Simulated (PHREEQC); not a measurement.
Part of a PHREEQC output (ion-association model, wateq4f.dat) (species under 1e-09 mol/kgw left out):

```
Initial solution 1.

-----------------------------Solution composition------------------------------

	Elements           Molality       Moles

	Cl                1.230e-03   1.230e-03
	Cu(2)             5.300e-04   5.300e-04
	Na                1.700e-04   1.700e-04
	S(6)              1.100e-03   1.100e-03

----------------------------Description of solution----------------------------

                                       pH  =   2.782      Charge balance
                                       pe  =   4.000
                        Activity of water  =   1.000
                 Ionic strength (mol/kgw)  =   3.990e-03
                       Mass of water (kg)  =   1.000e+00
                 Total alkalinity (eq/kg)  =  -2.200e-03
                       Temperature (°C)  =  89.00
                  Electrical balance (eq)  =   3.556e-17
 Percent error, 100*(Cat-|An|)/(Cat+|An|)  =   0.00
                               Iterations  =  10
                                  Total H  = 1.110146e+02
                                  Total O  = 5.551062e+01

----------------------------Distribution of species----------------------------

                                               Log       Log       Log    mole V
   Species          Molality    Activity  Molality  Activity     Gamma  cm³/mol

   H+              1.774e-03   1.652e-03    -2.751    -2.782    -0.031      0.00
   H2O             5.551e+01   9.999e-01     1.744    -0.000     0.000     18.65
Cl            1.230e-03
   Cl-             1.215e-03   1.123e-03    -2.915    -2.950    -0.034     (0)
   CuCl+           1.495e-05   1.382e-05    -4.825    -4.859    -0.034     (0)
   CuCl2           1.472e-08   1.473e-08    -7.832    -7.832     0.000     (0)
Cu(2)         5.300e-04
   Cu+2            4.681e-04   3.465e-04    -3.330    -3.460    -0.131     (0)
   CuSO4           4.690e-05   4.694e-05    -4.329    -4.328     0.000     (0)
   CuCl+           1.495e-05   1.382e-05    -4.825    -4.859    -0.034     (0)
   CuCl2           1.472e-08   1.473e-08    -7.832    -7.832     0.000     (0)
   CuOH+           2.267e-09   2.097e-09    -8.644    -8.678    -0.034     (0)
Na            1.700e-04
   Na+             1.695e-04   1.568e-04    -3.771    -3.805    -0.034     (0)
   NaSO4-          5.462e-07   5.062e-07    -6.263    -6.296    -0.033     (0)
S(6)          1.100e-03
   SO4-2           6.269e-04   4.611e-04    -3.203    -3.336    -0.133     (0)
   HSO4-           4.257e-04   3.940e-04    -3.371    -3.405    -0.034     (0)
   CuSO4           4.690e-05   4.694e-05    -4.329    -4.328     0.000     (0)
   NaSO4-          5.462e-07   5.062e-07    -6.263    -6.296    -0.033     (0)

------------------------------Saturation indices-------------------------------

  Phase               SI** log IAP   log K(362 K,   1 atm)

  Antlerite       -10.88     -2.59    8.29  Cu3(OH)4SO4
  Atacamite        -6.44     -1.52    4.92  Cu2(OH)3Cl
  Brochantite     -15.83     -0.49   15.34  Cu4(OH)6SO4
  Chalcanthite     -4.34     -6.80   -2.45  CuSO4:5H2O
  Cu(OH)2          -4.56      2.10    6.66  Cu(OH)2
  CuOCuSO4        -11.61     -4.69    6.92  CuO:CuSO4
  CuSO4            -7.46     -6.80    0.66  CuSO4
  H2(g)           -13.56    -16.94   -3.38  H2
  H2O(g)           -0.15     -0.00    0.15  H2O
  Halite           -8.46     -6.75    1.70  NaCl
  Langite         -12.15     -0.49   11.66  Cu4(OH)6SO4:H2O
  Melanothallite  -11.49     -9.36    2.13  CuCl2
  Mirabilite      -12.29    -10.95    1.35  Na2SO4:10H2O
  O2(g)           -38.38    -41.49   -3.11  O2
  Tenorite         -3.54      2.10    5.65  CuO
  Thenardite      -10.69    -10.95   -0.25  Na2SO4

**For a gas, SI = log10(fugacity). Fugacity = pressure * phi / 1 atm.
  For ideal gases, phi = 1.
```

Question: What share of the Cl does its main species hold, and what mean charge does dissolved Cl carry?

Answer: Cl- holds 99 % of the Cl; over all its species the charge per Cl is -0.98.

No solid was allowed to form. Away from 25 °C the constants follow the database's enthalpies or fits; those with neither stay at their 25 °C values. Rows of some solids may be left out of the saturation table. The pe isn't typed and stays at its default of 4, so the indices of metals, sulfur and redox gases mean little. Solids whose constants lack an enthalpy keep their 25 °C log K in the table.
